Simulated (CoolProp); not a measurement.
CF3OCH3 (HFE-143m) at several states: density (kg/m³) from the reference equation and from simpler models built on Tc = 377.9 K, pc = 3645 kPa, ω = 0.289; each cubic takes its own stable root.

Computed with CoolProp (reference Helmholtz-energy equation of state, Akasaka 2012).

```json
[
 {"T (K)": "359.1", "p (kPa)": "528", "phase": "gas", "reference": "18.97"},
 {"T (K)": "248.8", "p (kPa)": "52.8", "phase": "gas", "reference": "2.621"},
 {"T (K)": "360.5", "p (kPa)": "2290", "phase": "gas", "reference": "119.9"},
 {"T (K)": "321.1", "p (kPa)": "75.3", "phase": "gas", "reference": "2.861"},
 {"T (K)": "320.6", "p (kPa)": "103", "phase": "gas", "reference": "3.941"}
]
```

How far does each simpler model (Redlich-Kwong, Soave-Redlich-Kwong, Peng-Robinson) lie from the reference over these 5 states: mean and median of the absolute difference, and the worst?


- Redlich-Kwong: mean 1.8 %, median 0.8 %, worst -6.6 % at 360.5 K and 2290 kPa
- Soave-Redlich-Kwong: mean 1.3 %, median 0.7 %, worst -4.8 % at 360.5 K and 2290 kPa
- Peng-Robinson: mean 0.5 %, median 0.1 %, worst -1.3 % at 360.5 K and 2290 kPa
